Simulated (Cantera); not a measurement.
An isothermal, constant-pressure homogeneous reactor starts with 0.444 % CH₂O, 0.800 % O₂, 98.8 % N₂, equivalence ratio 0.56, at 1150 K and 19.0 bar.

Detailed kinetics in Cantera: GRI-Mech 3.0 (53 species, 325 reactions). The pressure lies above the range GRI-Mech 3.0 was tuned for (to about 10 atm).

One state of this run: x CH₂O = 2.99e-6; x O₂ = 0.00610; x NO₂ = 4.69e-11; x C₂H₂ = <1e-12; x H₂O₂ = 2.17e-6; x OH = 3.19e-7. x: mole fraction; the columns are a selection and need not sum to one.

### Question
Which value of t (s) does it belong to?
A) 0.201
B) 9.00
C) 0.00173
D) 0.000100

### Answer
C, 0.00173
